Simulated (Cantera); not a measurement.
Input: 1 mol Ti(NMe2)4, 6.9 mol NH3, held at 1725 K and 6.20 mbar.

Equilibrium computed with Cantera from the NASA thermochemical tables; the gas is ideal and each condensed phase is pure. Candidate condensed phases: C, C6H6, C7H8, C8H18, Ti, TiC, TiN; 93 gas species. The feed counts by its element totals alone. TiC: taken at fixed stoichiometry. Kinetics and transport are ignored.

Base state: H2 0.801, N2 0.195, H 0.00211, HCN 0.00166, C2H2 (acetylene) 7.38e-5, HNC 5.27e-5 (mole fractions); condensed: C(graphite) + TiC(s).

Q: What changes in the equilibrium state with this change: temperature from 1725 K to 1125 K?

A: 
```json
[
 {"species": "H2", "before": "0.801", "after": "0.819"},
 {"species": "N2", "before": "0.195", "after": "0.181"},
 {"species": "CH4", "before": "3.97e-6", "after": "0.000120"},
 {"species": "H", "before": "0.00211", "after": "5.11e-7"},
 {"species": "C2H2 (acetylene)", "before": "7.38e-5", "after": "1.88e-8"},
 {"species": "HNC", "before": "5.27e-5", "after": "3.93e-8"},
 {"species": "HCN", "before": "0.00166", "after": "1.18e-5"},
 {"species": "C(graphite), mol", "before": "6.95", "after": "8.00"},
 {"species": "TiC(s), mol", "before": "1.00", "after": "0"},
 {"species": "TiN(s), mol", "before": "0", "after": "1.00"}
]
```
TiN: taken at fixed stoichiometry.
